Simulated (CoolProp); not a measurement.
A single-stage vapour-compression cycle with the fluid: evaporating at 283.15 K (dew point), condensing at 317.15 K (bubble point), superheat 8 K, subcooling 8 K, compressor efficiency 0.75, no pressure losses. The same conditions are run with several fluids, on thermodynamics alone (safety and materials aside).

Model: reference Helmholtz-energy equation of state of each fluid (fluoroethane (R161): Wu 2012; R407C: Lemmon 2003; R1234ze(Z): Akasaka 2019; R113: Marx 1992; R142b: Lemmon 2006; tetrahydrofuran: Fiedler 2023), in CoolProp. Blends and air are pseudo-pure fits.

Rank fluoroethane (R161), R407C, R1234ze(Z), R113, R142b, tetrahydrofuran by cooling COP, highest first.

tetrahydrofuran (5.92), R113 (5.88), R1234ze(Z) (5.81), R142b (5.75), fluoroethane (R161) (5.53), R407C (4.57)

| fluid | pressure ratio | discharge temperature (K) | refrigerating effect (kJ/kg) | volumetric capacity (kJ/m³) |
|---|---|---|---|---|
| fluoroethane (R161) | 2.51 | 345.8 | 316 | 4230 |
| R407C | 2.99 | 347.9 | 168 | 4410 |
| R1234ze(Z) | 3.20 | 334.4 | 189 | 953 |
| R113 | 3.75 | 328.1 | 137 | 257 |
| R142b | 2.81 | 334.7 | 185 | 1690 |
| tetrahydrofuran | 4.37 | 353.1 | 420 | 135 |
